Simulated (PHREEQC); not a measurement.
PHREEQC input (ion-association model, phreeqc.dat):

```
SOLUTION 1
  temp 25
  units mol/kgw
  pH 7 charge
  Br 0.0702
  Li 0.0702
  B 0.000336
  Na 0.000168
END
```

Output:

```
Initial solution 1.

-----------------------------Solution composition------------------------------

	Elements           Molality       Moles

	B                 3.360e-04   3.360e-04
	Br                7.020e-02   7.020e-02
	Li                7.020e-02   7.020e-02
	Na                1.680e-04   1.680e-04

----------------------------Description of solution----------------------------

                                       pH  =   9.060      Charge balance
                                       pe  =   4.000
    Specific Conductance (µS/cm,  25°C)  = 6847
                        Density (g/cm³)  =   1.00149
                               Volume (L)  =   1.00463
                        Activity of water  =   0.998
                 Ionic strength (mol/kgw)  =   7.037e-02
                       Mass of water (kg)  =   1.000e+00
                 Total alkalinity (eq/kg)  =   1.680e-04
                       Temperature (°C)  =  25.00
                  Electrical balance (eq)  =   1.227e-17
 Percent error, 100*(Cat-|An|)/(Cat+|An|)  =   0.00
                               Iterations  =   7
                                  Total H  = 1.110133e+02
                                  Total O  = 5.550724e+01

----------------------------Distribution of species----------------------------

                                               Log       Log       Log    mole V
   Species          Molality    Activity  Molality  Activity     Gamma  cm³/mol

   OH-             1.473e-05   1.160e-05    -4.832    -4.935    -0.104     -3.81
   H+              1.036e-09   8.701e-10    -8.985    -9.060    -0.076      0.00
   H2O             5.551e+01   9.976e-01     1.744    -0.001     0.000     18.07
B             3.360e-04
   H3BO3           1.827e-04   1.857e-04    -3.738    -3.731     0.007     39.23
   H2BO3-          1.533e-04   1.228e-04    -3.815    -3.911    -0.096     (0)
Br            7.020e-02
   Br-             7.020e-02   5.484e-02    -1.154    -1.261    -0.107     24.77
H(0)          1.055e-29
   H2              5.273e-30   5.360e-30   -29.278   -29.271     0.007     28.61
Li            7.020e-02
   Li+             7.020e-02   5.721e-02    -1.154    -1.243    -0.089     -1.19
Na            1.680e-04
   Na+             1.680e-04   1.353e-04    -3.775    -3.869    -0.094     -1.16
   NaOH            1.545e-19   1.570e-19   -18.811   -18.804     0.007     (0)
O(0)          2.842e-34
   O2              1.421e-34   1.444e-34   -33.847   -33.840     0.007     30.40

------------------------------Saturation indices-------------------------------

  Phase               SI** log IAP   log K(298 K,   1 atm)

  H2(g)           -26.17    -29.27   -3.10  H2
  H2O(g)           -1.50     -0.00    1.50  H2O
  O2(g)           -30.95    -33.84   -2.89  O2

**For a gas, SI = log10(fugacity). Fugacity = pressure * phi / 1 atm.
  For ideal gases, phi = 1.
```

This is a speciation only: nothing precipitates in the calculation. Rows of some solids may be left out of the saturation table. The pe isn't typed and stays at its default of 4, so the indices of metals, sulfur and redox gases mean little.
